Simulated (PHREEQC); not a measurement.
Part of a PHREEQC output (ion-association model, phreeqc.dat) (species under 1e-09 mol/kgw left out):

```
Initial solution 1.

-----------------------------Solution composition------------------------------

	Elements           Molality       Moles

	N(5)              3.800e-02   3.800e-02
	Na                2.200e-03   2.200e-03
	Pb                1.900e-02   1.900e-02
	S(6)              1.100e-03   1.100e-03

----------------------------Description of solution----------------------------

                                       pH  =   4.823      Charge balance
                                       pe  =   4.000
    Specific Conductance (µS/cm,  55°C)  = 6851
                        Density (g/cm³)  =   0.99119
                               Volume (L)  =   1.01539
                        Activity of water  =   0.999
                 Ionic strength (mol/kgw)  =   5.107e-02
                       Mass of water (kg)  =   1.000e+00
                 Total alkalinity (eq/kg)  =  -1.123e-16
                       Temperature (°C)  =  55.00
                  Electrical balance (eq)  =  -3.105e-15
 Percent error, 100*(Cat-|An|)/(Cat+|An|)  =  -0.00
                               Iterations  =   9
                                  Total H  = 1.110125e+02
                                  Total O  = 5.562464e+01

----------------------------Distribution of species----------------------------

                                               Log       Log       Log    mole V
   Species          Molality    Activity  Molality  Activity     Gamma  cm³/mol

   H+              1.777e-05   1.503e-05    -4.750    -4.823    -0.073      0.00
   OH-             6.076e-09   4.864e-09    -8.216    -8.313    -0.097     -3.56
   H2O             5.551e+01   9.990e-01     1.744    -0.000     0.000     18.28
N(5)          3.800e-02
   NO3-            3.473e-02   2.762e-02    -1.459    -1.559    -0.100     31.61
   PbNO3+          3.269e-03   2.649e-03    -2.486    -2.577    -0.091     (0)
Na            2.200e-03
   Na+             2.198e-03   1.790e-03    -2.658    -2.747    -0.089     -0.14
   NaSO4-          2.423e-06   1.984e-06    -5.616    -5.702    -0.087     13.80
Pb            1.900e-02
   Pb+2            1.503e-02   6.485e-03    -1.823    -2.188    -0.365    -15.38
   PbNO3+          3.269e-03   2.649e-03    -2.486    -2.577    -0.091     (0)
   PbSO4           6.707e-04   6.787e-04    -3.173    -3.168     0.005     (0)
   PbOH+           1.037e-05   8.403e-06    -4.984    -5.076    -0.091     (0)
   Pb2OH+3         8.088e-06   1.220e-06    -5.092    -5.914    -0.822     (0)
   Pb(SO4)2-2      1.537e-06   6.629e-07    -5.813    -6.179    -0.365     (0)
S(6)          1.100e-03
   PbSO4           6.707e-04   6.787e-04    -3.173    -3.168     0.005     (0)
   SO4-2           4.231e-04   1.861e-04    -3.374    -3.730    -0.357     17.04
   NaSO4-          2.423e-06   1.984e-06    -5.616    -5.702    -0.087     13.80
   Pb(SO4)2-2      1.537e-06   6.629e-07    -5.813    -6.179    -0.365     (0)
   HSO4-           6.925e-07   5.612e-07    -6.160    -6.251    -0.091     41.57

------------------------------Saturation indices-------------------------------

  Phase               SI** log IAP   log K(328 K,   1 atm)

  Anglesite         1.73     -5.92   -7.65  PbSO4
  H2(g)           -17.78    -20.91   -3.14  H2
  H2O(g)           -0.81     -0.00    0.81  H2O
  O2(g)           -38.71    -41.76   -3.05  O2
  Pb(OH)2           0.24      7.46    7.21  Pb(OH)2

**For a gas, SI = log10(fugacity). Fugacity = pressure * phi / 1 atm.
  For ideal gases, phi = 1.
```

Q: What share of the N does its main species hold, and what mean charge does dissolved N carry?

A: NO3- holds 91 % of the N; over all its species the charge per N is -0.83.

Precipitation was switched off in this run. The solution is supersaturated, for example in Anglesite, Pb(OH)2, so a real one may precipitate; this is no full list. Complexes and solids missing from the database can't appear. Constants without temperature data keep their 25 °C values here. Rows of some solids may be left out of the saturation table. The pe isn't typed and stays at its default of 4, so the indices of metals, sulfur and redox gases mean little. The printed conductance leaves out ions that have no diffusion coefficient in the database. Solids whose constants lack an enthalpy keep their 25 °C log K in the table.
